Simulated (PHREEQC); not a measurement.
PHREEQC input (ion-association model, phreeqc.dat):

```
SOLUTION 1
  temp 4.9
  units mol/kgw
  pH 7 charge
  S(6) 0.022
  Na 0.207
  Cl 0.17
END
```

Output:

```
Initial solution 1.

-----------------------------Solution composition------------------------------

	Elements           Molality       Moles

	Cl                1.700e-01   1.700e-01
	Na                2.070e-01   2.070e-01
	S(6)              2.200e-02   2.200e-02

----------------------------Description of solution----------------------------

                                       pH  =   2.375      Charge balance
                                       pe  =   4.000
    Specific Conductance (µS/cm,   5°C)  = 12464
                        Density (g/cm³)  =   1.01004
                               Volume (L)  =   1.00284
                        Activity of water  =   0.993
                 Ionic strength (mol/kgw)  =   2.242e-01
                       Mass of water (kg)  =   1.000e+00
                 Total alkalinity (eq/kg)  =  -7.000e-03
                       Temperature (°C)  =   4.90
                  Electrical balance (eq)  =   3.955e-16
 Percent error, 100*(Cat-|An|)/(Cat+|An|)  =   0.00
                               Iterations  =   9
                                  Total H  = 1.110194e+02
                                  Total O  = 5.559422e+01

----------------------------Distribution of species----------------------------

                                               Log       Log       Log    mole V
   Species          Molality    Activity  Molality  Activity     Gamma  cm³/mol

   H+              5.284e-03   4.216e-03    -2.277    -2.375    -0.098      0.00
   OH-             6.173e-13   4.350e-13   -12.209   -12.362    -0.152     -4.94
   H2O             5.551e+01   9.932e-01     1.744    -0.003     0.000     18.02
Cl            1.700e-01
   Cl-             1.700e-01   1.214e-01    -0.770    -0.916    -0.146     17.32
H(0)          2.962e-16
   H2              1.481e-16   1.560e-16   -15.829   -15.807     0.022     28.63
Na            2.070e-01
   Na+             2.028e-01   1.520e-01    -0.693    -0.818    -0.125     -2.29
   NaSO4-          4.167e-03   3.105e-03    -2.380    -2.508    -0.128     17.65
   NaOH            6.279e-24   6.612e-24   -23.202   -23.180     0.022     (0)
O(0)          0.000e+00
   O2              0.000e+00   0.000e+00   -67.750   -67.728     0.022     28.27
S(6)          2.200e-02
   SO4-2           1.612e-02   4.673e-03    -1.793    -2.330    -0.538     11.64
   NaSO4-          4.167e-03   3.105e-03    -2.380    -2.508    -0.128     17.65
   HSO4-           1.716e-03   1.285e-03    -2.765    -2.891    -0.126     38.53

------------------------------Saturation indices-------------------------------

  Phase               SI** log IAP   log K(278 K,   1 atm)

  H2(g)           -12.77    -15.81   -3.03  H2
  H2O(g)           -2.06     -0.00    2.06  H2O
  Halite           -3.29     -1.73    1.55  NaCl
  O2(g)           -65.01    -67.73   -2.71  O2

**For a gas, SI = log10(fugacity). Fugacity = pressure * phi / 1 atm.
  For ideal gases, phi = 1.
```

Precipitation was switched off in this run. Complexes and solids missing from the database can't appear. Constants without temperature data keep their 25 °C values here. Rows of some solids may be left out of the saturation table. The pe isn't typed and stays at its default of 4, so the indices of metals, sulfur and redox gases mean little. Solids whose constants lack an enthalpy keep their 25 °C log K in the table.
